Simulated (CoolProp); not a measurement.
The fluid at 318.37 K and 2.24 MPa (liquid) is heated at constant pressure to 330.8 K. The same conditions are run with several fluids, on thermodynamics alone (safety and materials aside).

Computed with CoolProp (reference Helmholtz-energy equation of state of each fluid (R115: Lemmon 2016; n-pentane: Thol 2019; methanol: de Reuck 1993; cyclohexane: Zhou 2014; acetone: Lemmon 2006)).

Task: Rank R115, n-pentane, methanol, cyclohexane, acetone by heat (kJ/kg), highest first.

Result: methanol (33.7), n-pentane (30.2), acetone (27.4), cyclohexane (24.6), R115 (15.8)

```json
[
 {"fluid": "R115", "final density (kg/m³)": "1100"},
 {"fluid": "n-pentane", "final density (kg/m³)": "591"},
 {"fluid": "methanol", "final density (kg/m³)": "758"},
 {"fluid": "cyclohexane", "final density (kg/m³)": "745"},
 {"fluid": "acetone", "final density (kg/m³)": "750"}
]
```
